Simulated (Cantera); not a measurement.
Source: NASA polynomial tables (part measured, part estimated), evaluated in Cantera. Values are per mole of reaction as written; species without (g) are pure solids or liquids, kept so even where they would boil at 1 bar. FeS: taken at fixed stoichiometry.

2 S + Fe = FeS2

| T (K) | ΔH° (kJ) | ΔS° (J/K) | ΔG° (kJ) | log10 K |
|---|---|---|---|---|
| 748 | … | … | … | … |
| 798 | -188.2 | -73.2 | -129.8 | 8.50 |
| 848 | -189.3 | -74.6 | -126.1 | 7.77 |
| 898 | -190.7 | -76.2 | -122.3 | 7.12 |
| 948 | … | … | … | … |
| 998 | … | … | … | … |

Q: Fill in the missing entries.

A: 
- 748, ΔH° (kJ): -187.2
- 748, ΔS° (J/K): -71.9
- 748, ΔG° (kJ): -133.4
- 748, log10 K: 9.32
- 948, ΔH° (kJ): -192.4
- 948, ΔS° (J/K): -77.9
- 948, ΔG° (kJ): -118.5
- 948, log10 K: 6.53
- 998, ΔH° (kJ): -194.1
- 998, ΔS° (J/K): -79.7
- 998, ΔG° (kJ): -114.5
- 998, log10 K: 6.00
